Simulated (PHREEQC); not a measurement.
# Brine (model solution)

Dissolve 0.56 mol/kgw Na2CO3, 0.02 mol/kgw K2SO4 and 3.75e-05 mol/kgw H4SiO4 at 25 °C. Closed to the air; pH follows from the charge balance.

Equilibrium calculation in PHREEQC: Pitzer model, pitzer.dat.

Question: Give the saturation index SI = log(IAP/K) of Mirabilite (Na2SO4:10H2O), Kalicinite (KHCO3), Arcanite (K2SO4), Natron (Na2CO3:10H2O), Nahcolite (NaHCO3), Thenardite (Na2SO4), Trona (Na3H(CO3)2:2H2O), before anything precipitates. Which could form?

Answer: Mirabilite -2.21; Kalicinite -4.61; Arcanite -4.28; Natron -1.08; Nahcolite -2.41; Thenardite -3.05; Trona -3.59. All of them are undersaturated. (pH 11.59.)

In brines, pH and single-ion activities rest on the MacInnes convention.
